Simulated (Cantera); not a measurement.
Standard-state values (1 bar) from the NASA 1993 polynomials, evaluated with Cantera. Values are per mole of reaction as written; species without (g) are pure solids or liquids, kept so even where they would boil at 1 bar.

4 Si3N4 + 3 O2(g) → 4 N(g) + 6 Si2N2O

```json
[
 {"T (K)": "300", "ΔH° (kJ)": "-815.1", "ΔS° (J/K)": "-177.7", "ΔG° (kJ)": "-761.7", "log10 K": "132.63"},
 {"T (K)": "1225", "ΔH° (kJ)": "___", "ΔS° (J/K)": "___", "ΔG° (kJ)": "___", "log10 K": "___"},
 {"T (K)": "1425", "ΔH° (kJ)": "___", "ΔS° (J/K)": "___", "ΔG° (kJ)": "___", "log10 K": "___"},
 {"T (K)": "1625", "ΔH° (kJ)": "-734.8", "ΔS° (J/K)": "-61.7", "ΔG° (kJ)": "-634.6", "log10 K": "20.40"},
 {"T (K)": "1825", "ΔH° (kJ)": "-729.9", "ΔS° (J/K)": "-58.8", "ΔG° (kJ)": "-622.5", "log10 K": "17.82"},
 {"T (K)": "2025", "ΔH° (kJ)": "-723.8", "ΔS° (J/K)": "-55.7", "ΔG° (kJ)": "-611.1", "log10 K": "15.76"}
]
```

### Question
What belongs in the gaps?

### Answer

- 1225, ΔH° (kJ): -745.3
- 1225, ΔS° (J/K): -69.2
- 1225, ΔG° (kJ): -660.6
- 1225, log10 K: 28.17
- 1425, ΔH° (kJ): -739.5
- 1425, ΔS° (J/K): -64.8
- 1425, ΔG° (kJ): -647.2
- 1425, log10 K: 23.72
